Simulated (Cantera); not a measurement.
Predominance diagram of Fe at 652 °C against the partial pressures of O2 and H2O (log10, bar). Source: NASA polynomial tables (part measured, part estimated), evaluated in Cantera. Candidates: Fe(α), FeO(s), Fe(OH)2(s), Fe(OH)3(s), Fe2O3(s), Fe3O4(s). Only these pure phases compete in this equilibrium. FeO: taken at fixed stoichiometry.

Question: Which phase is stable at these pairs, and which metal-bearing vapour leads over it? (-32, -18); (-2, -12); (-28, -2); (-2, -6); (-10, -10); (-26, -22); (-36, -10)

Answer: 
```
log p(O2)  log p(H2O)     phase  chief vapour  log p (bar)
---------  ----------  --------  ------------  -----------
-32               -18     Fe(α)            Fe        -15.6
-2                -12  Fe2O3(s)           FeO        -24.5
-28                -2     Fe(α)       Fe(OH)2        -12.8
-2                 -6  Fe2O3(s)       Fe(OH)2        -18.7
-10               -10  Fe2O3(s)       Fe(OH)2        -20.7
-26               -22     Fe(α)            Fe        -15.6
-36               -10     Fe(α)            Fe        -15.6
```
